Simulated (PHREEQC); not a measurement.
Part of a PHREEQC output (ion-association model, phreeqc.dat) (species under 1e-09 mol/kgw left out):

```
Initial solution 1.

-----------------------------Solution composition------------------------------

	Elements           Molality       Moles

	Cu(2)             6.400e-02   6.400e-02
	Mg                5.800e-03   5.800e-03
	S(6)              7.540e-02   7.540e-02

----------------------------Description of solution----------------------------

                                       pH  =   2.874      Charge balance
                                       pe  =   4.000
    Specific Conductance (µS/cm,  92°C)  = 19034
                        Density (g/cm³)  =   0.97457
                               Volume (L)  =   1.03786
                        Activity of water  =   0.998
                 Ionic strength (mol/kgw)  =   1.434e-01
                       Mass of water (kg)  =   1.000e+00
                 Total alkalinity (eq/kg)  =  -1.120e-02
                       Temperature (°C)  =  92.00
                  Electrical balance (eq)  =   7.275e-14
 Percent error, 100*(Cat-|An|)/(Cat+|An|)  =   0.00
                               Iterations  =  11
                                  Total H  = 1.110236e+02
                                  Total O  = 5.580782e+01

----------------------------Distribution of species----------------------------

                                               Log       Log       Log    mole V
   Species          Molality    Activity  Molality  Activity     Gamma  cm³/mol

   H+              1.693e-03   1.335e-03    -2.771    -2.874    -0.103      0.00
   H2O             5.551e+01   9.981e-01     1.744    -0.001     0.000     18.69
Cu(2)         6.400e-02
   Cu+2            3.486e-02   1.097e-02    -1.458    -1.960    -0.502    -27.63
   CuSO4           2.914e-02   3.012e-02    -1.536    -1.521     0.014     17.34
   Cu2(OH)2+2      2.356e-06   6.719e-07    -5.628    -6.173    -0.545     (0)
   CuOH+           1.150e-07   8.197e-08    -6.939    -7.086    -0.147     (0)
Mg            5.800e-03
   MgSO4           4.254e-03   4.397e-03    -2.371    -2.357     0.014      7.13
   Mg+2            1.546e-03   4.974e-04    -2.811    -3.303    -0.492    -23.37
S(6)          7.540e-02
   SO4-2           3.250e-02   9.217e-03    -1.488    -2.035    -0.547     16.33
   CuSO4           2.914e-02   3.012e-02    -1.536    -1.521     0.014     17.34
   HSO4-           9.512e-03   6.951e-03    -2.022    -2.158    -0.136     41.61
   MgSO4           4.254e-03   4.397e-03    -2.371    -2.357     0.014      7.13

------------------------------Saturation indices-------------------------------

  Phase               SI** log IAP   log K(365 K,   1 atm)

  H2(g)           -14.02    -17.14   -3.11  H2
  H2O(g)           -0.13     -0.00    0.13  H2O
  O2(g)           -37.34    -40.46   -3.11  O2

**For a gas, SI = log10(fugacity). Fugacity = pressure * phi / 1 atm.
  For ideal gases, phi = 1.
```

**Question.** What share of the Cu does its main species hold, and what mean charge does dissolved Cu carry?

**Answer.** Cu+2 holds 54 % of the Cu; over all its species the charge per Cu is 1.09.

No solid was allowed to form. At this temperature some constants are extrapolated from 25 °C, and those without enthalpy data are left unchanged. Rows of some solids may be left out of the saturation table. The pe isn't typed and stays at its default of 4, so the indices of metals, sulfur and redox gases mean little. Solids whose constants lack an enthalpy keep their 25 °C log K in the table.
